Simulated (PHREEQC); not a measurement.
PHREEQC input (ion-association model, phreeqc.dat):

```
SOLUTION 1
  temp 25
  pressure 50
  units mmol/kgw
  pH 7 charge
  Cl 42
  S(6) 50.255
  Cu(2) 50
  Fe(3) 0.17
END
```

Output:

```
Initial solution 1.

-----------------------------Solution composition------------------------------

	Elements           Molality       Moles

	Cl                4.200e-02   4.200e-02
	Cu(2)             5.000e-02   5.000e-02
	Fe(3)             1.700e-04   1.700e-04
	S(6)              5.025e-02   5.025e-02

----------------------------Description of solution----------------------------

                                       pH  =   1.679      Charge balance
                                       pe  =   4.000
    Specific Conductance (µS/cm,  25°C)  = 14990
                        Density (g/cm³)  =   1.00775
                               Volume (L)  =   1.00179
                        Activity of water  =   0.997
                 Ionic strength (mol/kgw)  =   1.492e-01
                       Mass of water (kg)  =   1.000e+00
                 Total alkalinity (eq/kg)  =  -4.234e-02
                       Temperature (°C)  =  25.00
                           Pressure (atm)  = 50.00
                  Electrical balance (eq)  =  -6.939e-18
 Percent error, 100*(Cat-|An|)/(Cat+|An|)  =  -0.00
                               Iterations  =  14
                                  Total H  = 1.110544e+02
                                  Total O  = 5.570724e+01

----------------------------Distribution of species----------------------------

                                               Log       Log       Log    mole V
   Species          Molality    Activity  Molality  Activity     Gamma  cm³/mol

   H+              2.587e-02   2.094e-02    -1.587    -1.679    -0.092      0.00
   OH-             6.884e-13   5.032e-13   -12.162   -12.298    -0.136     -3.43
   H2O             5.551e+01   9.974e-01     1.744    -0.001     0.000     18.03
Cl            4.200e-02
   Cl-             4.066e-02   3.000e-02    -1.391    -1.523    -0.132     18.43
   CuCl+           1.310e-03   9.701e-04    -2.883    -3.013    -0.130      1.04
   CuCl2           1.476e-05   1.527e-05    -4.831    -4.816     0.015     31.02
   FeCl+2          3.706e-06   1.224e-06    -5.431    -5.912    -0.481     (0)
   FeCl2+          2.245e-07   1.702e-07    -6.649    -6.769    -0.120     (0)
   CuCl3-          2.423e-09   1.795e-09    -8.616    -8.746    -0.130     (0)
   FeCl3           5.120e-10   5.299e-10    -9.291    -9.276     0.015     (0)
   CuCl4-2         8.475e-13   2.800e-13   -12.072   -12.553    -0.481     (0)
Cu(2)         5.000e-02
   Cu+2            3.412e-02   1.221e-02    -1.467    -1.913    -0.446    -25.39
   CuSO4           1.455e-02   1.506e-02    -1.837    -1.822     0.015     13.09
   CuCl+           1.310e-03   9.701e-04    -2.883    -3.013    -0.130      1.04
   CuCl2           1.476e-05   1.527e-05    -4.831    -4.816     0.015     31.02
   CuOH+           7.736e-09   5.730e-09    -8.112    -8.242    -0.130     (0)
   CuCl3-          2.423e-09   1.795e-09    -8.616    -8.746    -0.130     (0)
   Cu2(OH)2+2      4.298e-11   1.437e-11   -10.367   -10.843    -0.476     (0)
   CuCl4-2         8.475e-13   2.800e-13   -12.072   -12.553    -0.481     (0)
   Cu(OH)2         5.711e-13   5.911e-13   -12.243   -12.228     0.015     (0)
   Cu(OH)3-        2.313e-24   1.759e-24   -23.636   -23.755    -0.119     (0)
   Cu(OH)4-2       5.184e-35   1.733e-35   -34.285   -34.761    -0.476     (0)
Fe(3)         1.700e-04
   FeSO4+          1.229e-04   9.321e-05    -3.910    -4.031    -0.120     (0)
   Fe(SO4)2-       1.750e-05   1.331e-05    -4.757    -4.876    -0.119     (0)
   FeHSO4+2        1.564e-05   5.227e-06    -4.806    -5.282    -0.476     (0)
   Fe+3            8.721e-06   1.302e-06    -5.059    -5.885    -0.826     (0)
   FeCl+2          3.706e-06   1.224e-06    -5.431    -5.912    -0.481     (0)
   FeOH+2          1.257e-06   4.152e-07    -5.901    -6.382    -0.481     (0)
   FeCl2+          2.245e-07   1.702e-07    -6.649    -6.769    -0.120     (0)
   Fe(OH)2+        8.881e-09   6.789e-09    -8.052    -8.168    -0.117     (0)
   FeCl3           5.120e-10   5.299e-10    -9.291    -9.276     0.015     (0)
   Fe2(OH)2+4      3.720e-10   4.641e-12    -9.429   -11.333    -1.904     (0)
   Fe(OH)3         4.173e-14   4.319e-14   -13.380   -13.365     0.015     (0)
   Fe3(OH)4+5      6.213e-15   6.583e-18   -14.207   -17.182    -2.975     (0)
   Fe(OH)4-        2.544e-21   1.945e-21   -20.595   -20.711    -0.117     (0)
H(0)          5.666e-15
   H2              2.833e-15   2.932e-15   -14.548   -14.533     0.015     28.58
O(0)          0.000e+00
   O2              0.000e+00   0.000e+00   -63.376   -63.361     0.015     30.33
S(6)          5.025e-02
   SO4-2           1.941e-02   6.326e-03    -1.712    -2.199    -0.487     15.61
   HSO4-           1.612e-02   1.225e-02    -1.793    -1.912    -0.119     40.49
   CuSO4           1.455e-02   1.506e-02    -1.837    -1.822     0.015     13.09
   FeSO4+          1.229e-04   9.321e-05    -3.910    -4.031    -0.120     (0)
   Fe(SO4)2-       1.750e-05   1.331e-05    -4.757    -4.876    -0.119     (0)
   FeHSO4+2        1.564e-05   5.227e-06    -4.806    -5.282    -0.476     (0)

------------------------------Saturation indices-------------------------------

  Phase               SI** log IAP   log K(298 K,  50 atm)

  Fe(OH)3(a)       -5.70     -0.85    4.84  Fe(OH)3
  Goethite          0.16     -0.85   -1.01  FeOOH
  H2(g)           -11.41    -14.53   -3.13  H2
  H2O(g)           -1.49     -0.00    1.49  H2O
  Hematite          2.33     -1.70   -4.03  Fe2O3
  O2(g)           -60.44    -63.36   -2.92  O2

**For a gas, SI = log10(fugacity). Fugacity = pressure * phi / 1 atm.
  For ideal gases, phi = 1.
```

No solid was allowed to form. The solution is supersaturated, for example in Hematite (slow to form), Goethite (slow to form), so a real one may precipitate; this is no full list. Complexes and solids missing from the database can't appear. Under pressure, the constants of complexes without a molar volume in the database are unreliable. Rows of some solids may be left out of the saturation table. The pe isn't typed and stays at its default of 4, so the indices of metals, sulfur and redox gases mean little. Solids without a molar volume get a wrong pressure term in the table.
